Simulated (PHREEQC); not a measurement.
Part of a PHREEQC output (ion-association model, phreeqc.dat) (species under 1e-09 mol/kgw left out):

```
Initial solution 1.

-----------------------------Solution composition------------------------------

	Elements           Molality       Moles

	C(4)              1.100e-01   1.100e-01
	F                 1.240e-03   1.240e-03
	K                 6.200e-04   6.200e-04
	Na                1.138e-01   1.138e-01

----------------------------Description of solution----------------------------

                                       pH  =   8.353      Charge balance
                                       pe  =   4.000
    Specific Conductance (µS/cm,  25°C)  = 8547
                        Density (g/cm³)  =   1.00390
                               Volume (L)  =   1.00544
                        Activity of water  =   0.996
                 Ionic strength (mol/kgw)  =   1.112e-01
                       Mass of water (kg)  =   1.000e+00
                 Total alkalinity (eq/kg)  =   1.132e-01
                       Total CO2 (mol/kg)  =   1.100e-01
                       Temperature (°C)  =  25.00
                  Electrical balance (eq)  =   1.163e-13
 Percent error, 100*(Cat-|An|)/(Cat+|An|)  =   0.00
                               Iterations  =   6
                                  Total H  = 1.111177e+02
                                  Total O  = 5.583544e+01

----------------------------Distribution of species----------------------------

                                               Log       Log       Log    mole V
   Species          Molality    Activity  Molality  Activity     Gamma  cm³/mol

   OH-             3.018e-06   2.274e-06    -5.520    -5.643    -0.123     -3.70
   H+              5.401e-09   4.434e-09    -8.268    -8.353    -0.086      0.00
   H2O             5.551e+01   9.963e-01     1.744    -0.002     0.000     18.07
C(4)          1.100e-01
   HCO3-           1.016e-01   7.943e-02    -0.993    -1.100    -0.107     25.22
   NaHCO3          3.676e-03   3.771e-03    -2.435    -2.423     0.011      1.80
   CO3-2           2.248e-03   8.401e-04    -2.648    -3.076    -0.428     -4.08
   NaCO3-          1.704e-03   1.321e-03    -2.769    -2.879    -0.111     -0.23
   CO2             7.748e-04   7.949e-04    -3.111    -3.100     0.011     34.43
   (CO2)2          1.131e-08   1.160e-08    -7.947    -7.936     0.011     68.87
F             1.240e-03
   F-              1.197e-03   9.021e-04    -2.922    -3.045    -0.123     -1.03
   NaF             4.272e-05   4.383e-05    -4.369    -4.358     0.011      7.26
   HF              5.847e-09   5.999e-09    -8.233    -8.222     0.011     12.50
K             6.200e-04
   K+              6.200e-04   4.689e-04    -3.208    -3.329    -0.121      9.25
Na            1.138e-01
   Na+             1.084e-01   8.443e-02    -0.965    -1.073    -0.108     -1.07
   NaHCO3          3.676e-03   3.771e-03    -2.435    -2.423     0.011      1.80
   NaCO3-          1.704e-03   1.321e-03    -2.769    -2.879    -0.111     -0.23
   NaF             4.272e-05   4.383e-05    -4.369    -4.358     0.011      7.26

------------------------------Saturation indices-------------------------------

  Phase               SI** log IAP   log K(298 K,   1 atm)

  CO2(g)           -1.63     -3.10   -1.47  CO2
  H2(g)           -24.76    -27.86   -3.10  H2
  H2O(g)           -1.50     -0.00    1.50  H2O
  O2(g)           -33.78    -36.67   -2.89  O2

**For a gas, SI = log10(fugacity). Fugacity = pressure * phi / 1 atm.
  For ideal gases, phi = 1.
```

Question: What share of the C does its main species hold, and what mean charge does dissolved C carry?

Answer: HCO3- holds 92 % of the C; over all its species the charge per C is -0.98.

Precipitation was switched off in this run. Complexes and solids missing from the database can't appear. Rows of some solids may be left out of the saturation table. The pe isn't typed and stays at its default of 4, so the indices of metals, sulfur and redox gases mean little.
